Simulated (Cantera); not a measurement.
Predominance diagram of Fe at 1675 K against the partial pressures of O2 and H2O (log10, bar). Standard-state values (1 bar) from the NASA 1993 polynomials, evaluated with Cantera. Candidates: Fe(δ), FeO(l), Fe2O3(s), Fe3O4(s). Only these pure phases compete in this equilibrium. FeO: taken at fixed stoichiometry.

```
log p(H2O) \ log p(O2)
        columns: -16, -15.1, -14.1, -13.2, -12.2, -11.3, -10.4, -9.4, -8.5, -7.5, -6.6, -5.6, -4.7, -3.8, -2.8, -1.9, -0.9, 0
      0  A A A A A B B C C C C D D D D D D E
   -1.1  A A A B B B B C C C C D D D D D D E
   -2.2  B B B B B B B C C C C D D D D D D E
   -3.3  B B B B B B B C C C C D D D D D D E
   -4.4  B B B B B B B C C C C D D D D D D E
   -5.5  B B B B B B B C C C C D D D D D D E
   -6.6  B B B B B B B C C C C D D D D D D E
   -7.7  B B B B B B B C C C C D D D D D D E
   -8.8  B B B B B B B C C C C D D D D D D E
   -9.9  B B B B B B B C C C C D D D D D D E
    -11  B B B B B B B C C C C D D D D D D E
```

A: out of reach (another gas would pass 10 bar, or a non-metal would condense); B: Fe(δ); C: FeO(l); D: Fe3O4(s); E: Fe2O3(s).
